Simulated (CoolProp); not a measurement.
A single-stage vapour-compression cycle with the fluid: evaporating at 307.15 K (dew point), condensing at 353.15 K (bubble point), superheat 0 K, subcooling 0 K, compressor efficiency 0.85, no pressure losses. The same conditions are run with several fluids, on thermodynamics alone (safety and materials aside).

The numbers come from the reference Helmholtz-energy equation of state of each fluid (ammonia: Gao 2020; 1,2-dichloroethane: Thol 2015; the fluoroketone C6F12O (FK-5-1-12): McLinden 2015; propane: Lemmon 2009; R1336mzz(Z): McLinden 2020; CF3OCH3 (HFE-143m): Akasaka 2012) in CoolProp.

```
fluid                                cooling COP  pressure ratio  discharge temperature (K)  refrigerating effect (kJ/kg)  volumetric capacity (kJ/m³)
-----------------------------------  -----------  --------------  -------------------------  ----------------------------  ---------------------------
ammonia                                     4.50            3.16                      407.9                           888                         9010
1,2-dichloroethane                          5.08            5.70                      374.7                           289                          179
the fluoroketone C6F12O (FK-5-1-12)         3.33            4.55                      353.1                          40.2                          303
propane                                     3.38            2.63                      361.1                           170                         4420
R1336mzz(Z)                                 4.31            4.16                      353.2                           105                          735
CF3OCH3 (HFE-143m)                          3.64            2.99                      357.3                          93.5                         3320
```

The compression ends wet for: the fluoroketone C6F12O (FK-5-1-12); R1336mzz(Z).
